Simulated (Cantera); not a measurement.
Input: 1 mol CHF3, 0.039 mol CH4, at 0.0330 bar.

These are equilibrium values from Cantera (NASA tables, ideal gas, pure condensed phases), not measurements of a reactor. Candidate condensed phases: C, C6H6, C7H8, C8H18; 95 gas species. Gases not in the tables: C2F6 and larger saturated fluorocarbons. Rates play no part. All values below are at 2100 K.

Base state: HF 0.678, CF4 0.228, CF2 0.0645, F 0.0250, CF3 0.00428, CF 0.000186 (mole fractions); condensed: C(graphite).

Q: What changes in the equilibrium state with this change: CH4 from 0.039 to 0.41 mol?

A: 
| species | before | after |
|---|---|---|
| HF | 0.678 | 0.948 |
| CF4 | 0.228 | 0.0191 |
| CF2 | 0.0645 | 0.0186 |
| F | 0.0250 | 0.0135 |
| CF3 | 0.00428 | 0.000666 |
| H | 4.82e-6 | 1.26e-5 |
| C(graphite), mol | 0.532 | 1.30 |

Q: What changes in the equilibrium state with this change: CH4 from 0.039 to 0.39 mol?

A: 
| species | before | after |
|---|---|---|
| HF | 0.678 | 0.938 |
| CF4 | 0.228 | 0.0253 |
| CF2 | 0.0645 | 0.0215 |
| F | 0.0250 | 0.0144 |
| CF3 | 0.00428 | 0.000822 |
| H | 4.82e-6 | 1.16e-5 |
| CF | 0.000186 | 0.000107 |
| C(graphite), mol | 0.532 | 1.26 |
